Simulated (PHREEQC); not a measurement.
Part of a PHREEQC output (Pitzer model, pitzer.dat) (species under 1e-09 mol/kgw left out):

```
Initial solution 1.

-----------------------------Solution composition------------------------------

	Elements           Molality       Moles

	C(4)              4.000e-05   4.000e-05
	K                 8.000e-05   8.000e-05
	Li                8.200e-03   8.200e-03

----------------------------Description of solution----------------------------

                                       pH  =  10.860      Charge balance
                                       pe  =   4.000
    Specific Conductance (µS/cm,  61°C)  = 3528
                        Density (g/cm³)  =   0.98292
                               Volume (L)  =   1.01758
                        Activity of water  =   1.000
                 Ionic strength (mol/kgw)  =   8.315e-03
                       Mass of water (kg)  =   1.000e+00
                 Total alkalinity (eq/kg)  =   8.280e-03
                       Total CO2 (mol/kg)  =   4.000e-05
                       Temperature (°C)  =  61.00
                  Electrical balance (eq)  =  -1.655e-12
 Percent error, 100*(Cat-|An|)/(Cat+|An|)  =  -0.00
                               Iterations  =  12
                         Gamma iterations  =   3
                      Osmotic coefficient  =   0.96635
                         Density of water  =   0.98267
                                  Total H  = 1.110206e+02
                                  Total O  = 5.551454e+01

----------------------------Distribution of species----------------------------

                                                    MacInnes  MacInnes
                                MacInnes       Log       Log       Log    mole V
   Species          Molality    Activity  Molality  Activity     Gamma  cm³/mol

   OH-             8.205e-03   7.377e-03    -2.086    -2.132    -0.046     -3.89
   H2O             5.551e+01   9.997e-01     1.744    -0.000     0.000     18.33
C(4)          4.000e-05
   CO3-2           3.511e-05   2.239e-05    -4.455    -4.650    -0.195     -2.98
   HCO3-           4.891e-06   4.387e-06    -5.311    -5.358    -0.047     25.94
K             8.000e-05
   K+              8.000e-05   7.246e-05    -4.097    -4.140    -0.043      9.81
Li            8.200e-03
   Li+             8.200e-03   7.393e-03    -2.086    -2.131    -0.045     -2.15

------------------------------Saturation indices-------------------------------

  Phase               SI** log IAP   log K(334 K,   1 atm)

  CO2(g)           -8.15     -9.94   -1.79  CO2
  H2O(g)           -0.69     -0.00    0.69  H2O
  Kalicinite       -9.71    -19.65   -9.94  KHCO3

**For a gas, SI = log10(fugacity). Fugacity = pressure * phi / 1 atm.
  For ideal gases, phi = 1.
```

Task: What share of the C does its main species hold, and what mean charge does dissolved C carry?

Result: CO3-2 holds 88 % of the C; over all its species the charge per C is -1.88.

Precipitation was switched off in this run. Complexes and solids missing from the database can't appear. At this temperature some constants are extrapolated from 25 °C, and those without enthalpy data are left unchanged. Rows of some solids may be left out of the saturation table. The pe isn't typed and stays at its default of 4, so the indices of metals, sulfur and redox gases mean little. Solids whose constants lack an enthalpy keep their 25 °C log K in the table.
